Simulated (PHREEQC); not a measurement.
Part of a PHREEQC output (ion-association model, wateq4f.dat) (species under 1e-09 mol/kgw left out):

```
Initial solution 1.

-----------------------------Solution composition------------------------------

	Elements           Molality       Moles

	Cl                1.700e-03   1.700e-03
	F                 2.800e-03   2.800e-03
	K                 9.400e-04   9.400e-04
	Li                1.700e-03   1.700e-03

----------------------------Description of solution----------------------------

                                       pH  =   3.243      Charge balance
                                       pe  =   4.000
                        Activity of water  =   1.000
                 Ionic strength (mol/kgw)  =   3.246e-03
                       Mass of water (kg)  =   1.000e+00
                 Total alkalinity (eq/kg)  =  -1.860e-03
                       Temperature (°C)  =  25.00
                  Electrical balance (eq)  =   1.686e-15
 Percent error, 100*(Cat-|An|)/(Cat+|An|)  =   0.00
                               Iterations  =   7
                                  Total H  = 1.110143e+02
                                  Total O  = 5.550622e+01

----------------------------Distribution of species----------------------------

                                               Log       Log       Log    mole V
   Species          Molality    Activity  Molality  Activity     Gamma  cm³/mol

   H+              6.058e-04   5.721e-04    -3.218    -3.243    -0.025      0.00
   H2O             5.551e+01   9.999e-01     1.744    -0.000     0.000     18.07
Cl            1.700e-03
   Cl-             1.700e-03   1.597e-03    -2.770    -2.797    -0.027     (0)
F             2.800e-03
   F-              1.539e-03   1.445e-03    -2.813    -2.840    -0.027     (0)
   HF              1.239e-03   1.240e-03    -2.907    -2.907     0.000     (0)
   HF2-            7.319e-06   6.873e-06    -5.136    -5.163    -0.027     (0)
   H2F2            4.002e-06   4.005e-06    -5.398    -5.397     0.000     (0)
K             9.400e-04
   K+              9.400e-04   8.829e-04    -3.027    -3.054    -0.027     (0)
Li            1.700e-03
   Li+             1.700e-03   1.601e-03    -2.770    -2.796    -0.026     (0)

------------------------------Saturation indices-------------------------------

  Phase               SI** log IAP   log K(298 K,   1 atm)

  H2(g)           -14.49    -17.64   -3.15  H2
  H2O(g)           -1.51     -0.00    1.51  H2O
  O2(g)           -54.22    -57.11   -2.89  O2

**For a gas, SI = log10(fugacity). Fugacity = pressure * phi / 1 atm.
  For ideal gases, phi = 1.
```

Problem. What share of the F does its main species hold, and what mean charge does dissolved F carry?

Solution. F- holds 55 % of the F; over all its species the charge per F is -0.55.

Precipitation was switched off in this run. Species that the database lacks are ignored. Rows of some solids may be left out of the saturation table. The pe isn't typed and stays at its default of 4, so the indices of metals, sulfur and redox gases mean little.
